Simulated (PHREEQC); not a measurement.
A solution holds 1 mmol/kgw LiCl, 0.0082 mmol/kgw PbCl2, 110 mmol/kgw KBr and 4.3 mmol/kgw KCl, at 25 °C. Closed to the air; pH follows from the charge balance.

The numbers come from PHREEQC with the ion-association model, phreeqc.dat.

Give the saturation index SI = log(IAP/K) of Sylvite (KCl), Pb(OH)2 (Pb(OH)2), before anything precipitates. Which could form?

Sylvite -4.36; Pb(OH)2 -0.68. All of them are undersaturated. (pH 6.77.)
